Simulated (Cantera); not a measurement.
A Cantera script and what it prints.

```python
import numpy as np
import cantera as ct

gas_names = """
    H2O2 H2O NO2 O3
""".split()
cond_names = """
    Cr2N(s) CrN(s) Cr2O3(s) Cr2O3(L) Cr(cr) Cr(L)
""".split()


# ... load() reads the species with a 1 bar reference pressure and builds the phases ...
species = {s.name: s for s in load("nasa_gas.yaml", gas_names) + load("nasa_condensed.yaml", cond_names)}
# Each term lists the table entries of one substance; the one whose range holds T is used.
reactions = {
    '2 Cr2N + 3 H2O2(g) = 2 CrN + 3 H2O(g) + Cr2O3':
        [(-2, ['Cr2N(s)']), (-3, ['H2O2']), (2, ['CrN(s)']), (3, ['H2O']), (1, ['Cr2O3(s)', 'Cr2O3(L)'])],
    '6 Cr + 3 NO2(g) = 2 O3(g) + 3 Cr2N':
        [(-6, ['Cr(cr)', 'Cr(L)']), (-3, ['NO2']), (2, ['O3']), (3, ['Cr2N(s)'])],
}


def pick(names, T):
    return next(species[n] for n in names if species[n].thermo.min_temp <= T <= species[n].thermo.max_temp)


results = []
for label, terms in reactions.items():
    print(label)
    print("     T/K   dH/kJ  dS/(J/K)   dG/kJ   log10 K")
    for T in [1300, 1400, 1500, 1600, 1700, 1800, 1900]:
        used = [(nu, pick(names, T)) for nu, names in terms]
        dH = sum(nu * s.thermo.h(T) for nu, s in used) / 1e6
        dS = sum(nu * s.thermo.s(T) for nu, s in used) / 1e3
        dG = dH - T * dS / 1e3
        logK = -dG * 1e6 / (ct.gas_constant * T * np.log(10))
        results.append((label, T, dH, dS, dG, logK, [s.name for _, s in used]))
        print(f"{T:8g} {dH:8.1f} {dS:8.1f} {dG:8.1f} {logK:8.2f}")
```

Result:

```
2 Cr2N + 3 H2O2(g) = 2 CrN + 3 H2O(g) + Cr2O3
     T/K   dH/kJ  dS/(J/K)   dG/kJ   log10 K
    1300  -1432.6    -96.2  -1307.5    52.54
    1400  -1435.0    -98.0  -1297.8    48.42
    1500  -1437.8    -99.9  -1287.9    44.85
    1600  -1440.9   -101.9  -1277.8    41.72
    1700  -1444.4   -104.0  -1267.6    38.95
    1800  -1448.1   -106.1  -1257.0    36.48
    1900  -1452.1   -108.3  -1246.3    34.26
6 Cr + 3 NO2(g) = 2 O3(g) + 3 Cr2N
     T/K   dH/kJ  dS/(J/K)   dG/kJ   log10 K
    1300   -163.7   -141.9     20.7    -0.83
    1400   -161.8   -140.5     34.9    -1.30
    1500   -160.2   -139.3     48.8    -1.70
    1600   -158.9   -138.5     62.7    -2.05
    1700   -157.8   -137.9     76.6    -2.35
    1800   -157.1   -137.4     90.3    -2.62
    1900   -156.5   -137.1    104.0    -2.86
```

Source: NASA polynomial tables (part measured, part estimated), evaluated in Cantera. Condensed species are held in their standard states even where they would react or evaporate.
